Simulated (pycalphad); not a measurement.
An equivalent pycalphad script:

```python
from pycalphad import Database, equilibrium, calculate, variables as v
import numpy as np
db = Database('COST507.tdb')
comps = ['B', 'N', 'VA']
phases = ['BETA_RHOMBO_B', 'BN_HP4', 'GAS', 'LIQUID']
from pycalphad.mapping import BinaryStrategy
m = BinaryStrategy(db, comps, phases, {v.X('N'): (0, 1, 0.02), v.T: (500, 3700, 10), v.P: 101325, v.N: 1})
m.do_map()
```

All values are pycalphad results on the COST 507 light-alloy database (1999) (1 atm), not direct measurements. The data set is of 1999 and partly superseded. Kinetics are ignored, which matters at the lower temperatures.

Three-phase equilibria found:

```
type                  reaction on cooling  T (°C)  N in phase 1 (at.%)  N in phase 2 (at.%)  N in phase 3 (at.%)
--------  -------------------------------  ------  -------------------  -------------------  -------------------
eutectic  LIQUID → BETA_RHOMBO_B + BN_HP4  2074.8                 none                <0.01                 50.0
```

Phases 1 to 3 are ordered by rising N content. The map covers 227 °C to 3427 °C; reactions that its mapper missed or could not classify are not listed.

Database names, with the compositions (at.%) that they take in these runs: BN_HP4: B 50 N 50. BETA_RHOMBO_B is β-boron. An entry "none" or "no" means that the model of the phase leaves that element out.
